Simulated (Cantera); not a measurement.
A closed system holds: 1 mol HF, 0.14 mol SO2, 0.18 mol N2, equilibrated at 1350 K and 1.80e7 Pa.

Equilibrium computed with Cantera from the NASA thermochemical tables; the gas is ideal and each condensed phase is pure. Candidate condensed phases: H2O, H2SO4, S; 62 gas species. The ideal-gas law is rough above about 30 bar. The tables' values for SOF2 are old estimates; treat these amounts as uncertain. Rates play no part.

Base state: HF 0.755, N2 0.137, SO2 0.106, H2F2 0.00167, H2O 0.000148, SOF2 9.78e-5, SO2F2 4.11e-5 (mole fractions); condensed: gas only.

### Question
What changes in the equilibrium state with this change: pressure from 1.80e7 Pa to 190 Pa?

### Answer
| species | before | after |
|---|---|---|
| HF | 0.755 | 0.758 |
| N2 | 0.137 | 0.136 |
| SO2 | 0.106 | 0.106 |
| H2F2 | 0.00167 | 1.78e-8 |
| SO2F2 | 4.11e-5 | 1.01e-8 |
| SOF2 | 9.78e-5 | 5.83e-8 |
| H2O | 0.000148 | 2.63e-6 |
| SO | 8.57e-6 | 2.07e-5 |
